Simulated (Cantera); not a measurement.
Dilute partial oxidation

An isothermal, constant-pressure homogeneous reactor starts with 0.412 % C₂H₆, 1.37 % O₂, 98.2 % N₂, at 1125 K and 180000 Pa.

Computed with Cantera and GRI-Mech 3.0 (53 species, 325 reactions).

```json
[
 {"t (s)": "0.000300", "x C₂H₆": "0.00412", "x O₂": "0.0137", "x N₂O": "<1e-12", "x CH₄": "3.62e-8", "x H": "1.62e-9", "x HCN": "<1e-12"},
 {"t (s)": "0.000609", "x C₂H₆": "0.00412", "x O₂": "0.0137", "x N₂O": "<1e-12", "x CH₄": "1.34e-7", "x H": "3.79e-9", "x HCN": "<1e-12"},
 {"t (s)": "0.00124", "x C₂H₆": "0.00412", "x O₂": "0.0137", "x N₂O": "2.31e-12", "x CH₄": "4.30e-7", "x H": "9.79e-9", "x HCN": "<1e-12"},
 {"t (s)": "0.00251", "x C₂H₆": "0.00411", "x O₂": "0.0137", "x N₂O": "1.73e-11", "x CH₄": "9.87e-7", "x H": "1.96e-8", "x HCN": "<1e-12"},
 {"t (s)": "0.00510", "x C₂H₆": "0.00408", "x O₂": "0.0137", "x N₂O": "1.02e-10", "x CH₄": "1.57e-6", "x H": "4.64e-8", "x HCN": "<1e-12"},
 {"t (s)": "0.0104", "x C₂H₆": "0.00375", "x O₂": "0.0136", "x N₂O": "5.91e-10", "x CH₄": "2.76e-6", "x H": "3.15e-7", "x HCN": "<1e-12"},
 {"t (s)": "0.0211", "x C₂H₆": "6.58e-5", "x O₂": "0.00746", "x N₂O": "6.25e-9", "x CH₄": "0.000312", "x H": "7.38e-6", "x HCN": "9.55e-10"},
 {"t (s)": "0.0428", "x C₂H₆": "<1e-12", "x O₂": "0.000577", "x N₂O": "1.33e-7", "x CH₄": "4.61e-9", "x H": "7.51e-5", "x HCN": "2.70e-9"},
 {"t (s)": "0.0868", "x C₂H₆": "<1e-12", "x O₂": "4.20e-6", "x N₂O": "1.85e-8", "x CH₄": "9.84e-12", "x H": "1.93e-5", "x HCN": "1.32e-9"},
 {"t (s)": "0.176", "x C₂H₆": "<1e-12", "x O₂": "2.91e-7", "x N₂O": "5.41e-9", "x CH₄": "5.79e-12", "x H": "5.17e-6", "x HCN": "1.30e-9"},
 {"t (s)": "0.358", "x C₂H₆": "<1e-12", "x O₂": "4.70e-8", "x N₂O": "2.37e-9", "x CH₄": "4.56e-12", "x H": "1.95e-6", "x HCN": "1.29e-9"},
 {"t (s)": "0.727", "x C₂H₆": "<1e-12", "x O₂": "1.04e-8", "x N₂O": "1.32e-9", "x CH₄": "3.98e-12", "x H": "8.15e-7", "x HCN": "1.28e-9"},
 {"t (s)": "1.48", "x C₂H₆": "<1e-12", "x O₂": "2.79e-9", "x N₂O": "1.00e-9", "x CH₄": "3.70e-12", "x H": "3.47e-7", "x HCN": "1.28e-9"},
 {"t (s)": "3.00", "x C₂H₆": "<1e-12", "x O₂": "8.89e-10", "x N₂O": "1.01e-9", "x CH₄": "3.59e-12", "x H": "1.46e-7", "x HCN": "1.28e-9"}
]
```
x: mole fraction; the columns are a selection and need not sum to one.

Equilibrium at this temperature and pressure: C₂H₆ <1e-12, O₂ <1e-12, N₂O <1e-12, CH₄ <1e-12, H 9.39e-10, HCN 6.10e-12 (gas phase only).
